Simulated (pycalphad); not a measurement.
Effect of Si content in Ti-Fe-Si

CALPHAD calculation (pycalphad, COST 507 light-alloy database (1999)), 1 atm. The data set is of 1999 and partly superseded. Not assessed as a whole: an extrapolation from subsystems, which can miss ternary compounds. Phase fractions are per mole of atoms. Kinetics are ignored, which matters at the lower temperatures.

| alloy | liquidus (K) | first solid | solidus (K) | phases at 610 K |
|---|---|---|---|---|
| Ti-11.22Fe-2.062Si (wt.%) | 1675 | BCC_A2 | 1447 | HCP_A3 0.67, FETI 0.19, SITI3 0.13 |
| Ti-11.38Fe-4.191Si (wt.%) | 1568 | BCC_A2 | 1428 | HCP_A3 0.53, SITI3 0.28, FETI 0.19 |
| Ti-11.73Fe-8.638Si (wt.%) | 1778 | SI3TI5 | 1382 | SITI3 0.56, HCP_A3 0.25, FETI 0.19 |

Database names, with the compositions (at.%) that they take in these runs: SI3TI5: Ti 63 Si 36; SITI3: Ti 75 Si 25; FETI: Ti 50 Fe 50. BCC_A2 is bcc; HCP_A3 is hcp.
